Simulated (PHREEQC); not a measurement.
PHREEQC input (ion-association model, wateq4f.dat):

```
SOLUTION 1
  temp 75
  units mmol/kgw
  pH 7 charge
  Se(6) 3.45
END
```

Output (species under 1e-10 mol/kgw left out):

```
Initial solution 1.

-----------------------------Solution composition------------------------------

	Elements           Molality       Moles

	Se(6)             3.450e-03   3.450e-03

----------------------------Description of solution----------------------------

                                       pH  =   2.288      Charge balance
                                       pe  =   4.000
                        Activity of water  =   1.000
                 Ionic strength (mol/kgw)  =   7.846e-03
                       Mass of water (kg)  =   1.000e+00
                 Total alkalinity (eq/kg)  =  -6.900e-03
                       Temperature (°C)  =  75.00
                  Electrical balance (eq)  =   1.856e-15
 Percent error, 100*(Cat-|An|)/(Cat+|An|)  =   0.00
                               Iterations  =   9
                                  Total H  = 1.110193e+02
                                  Total O  = 5.552002e+01

----------------------------Distribution of species----------------------------

                                               Log       Log       Log    mole V
   Species          Molality    Activity  Molality  Activity     Gamma  cm³/mol

   H+              5.648e-03   5.158e-03    -2.248    -2.288    -0.039      0.00
   H2O             5.551e+01   9.998e-01     1.744    -0.000     0.000     18.48
Se(6)         3.450e-03
   SeO4-2          2.198e-03   1.458e-03    -2.658    -2.836    -0.178     (0)
   HSeO4-          1.252e-03   1.130e-03    -2.902    -2.947    -0.045     (0)

------------------------------Saturation indices-------------------------------

  Phase               SI** log IAP   log K(348 K,   1 atm)

  H2(g)           -12.58    -15.91   -3.34  H2
  H2O(g)           -0.40     -0.00    0.40  H2O
  O2(g)           -43.64    -46.74   -3.10  O2

**For a gas, SI = log10(fugacity). Fugacity = pressure * phi / 1 atm.
  For ideal gases, phi = 1.
```

No solid was allowed to form. Away from 25 °C the constants follow the database's enthalpies or fits; those with neither stay at their 25 °C values. Rows of some solids may be left out of the saturation table. The pe isn't typed and stays at its default of 4, so the indices of metals, sulfur and redox gases mean little. Solids whose constants lack an enthalpy keep their 25 °C log K in the table.
